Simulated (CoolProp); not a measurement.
R1123 at 298.15 K and 1.68 MPa is compressed adiabatically to 3.16 MPa with isentropic efficiency 0.8. Each further row changes one setting.

Values from CoolProp's reference Helmholtz-energy equation of state, Akasaka 2020.

| case | work (kJ/kg) | final temperature (K) | final density (kg/m³) |
|---|---|---|---|
| as stated | 18.5 | 333.9 | 132 |
| efficiency 1 | 14.8 | 331.2 | 136 |
| efficiency 0.65 | 22.8 | 337.1 | 129 |
